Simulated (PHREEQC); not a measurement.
A made-up water analysis in mg/kgw, 90 °C, pH 6.66:

| constituent | mg/kgw |
|---|---|
| Na | 3500 |
| K | 38.8 |
| Ca | 15.2 |
| Mg | 451 |
| Cl | 4730 |
| S(6) as SO4 | 2330 |
| Alkalinity as HCO3 | 18.3 |
| Br | 2.7 |
| Ba | 2.75 |

Cl is adjusted to close the charge balance.
Valence states are taken as typed.

All values are PHREEQC results (Pitzer model, pitzer.dat), not measurements.

Q: The ionic strength comes out as 0.234 mol/kgw. What activity coefficients do OH-, Ba+2, Br-, MgOH+, HCO3- get?

A: OH- 0.63, Ba+2 0.20, Br- 0.70, MgOH+ 0.79, HCO3- 0.67. Single-ion values are on the MacInnes scale.

Precipitation was switched off in this run. Saturation is exceeded, for instance for Barite; the values hold only as long as no solid forms. Complexes and solids missing from the database can't appear. At this temperature some constants are extrapolated from 25 °C, and those without enthalpy data are left unchanged.
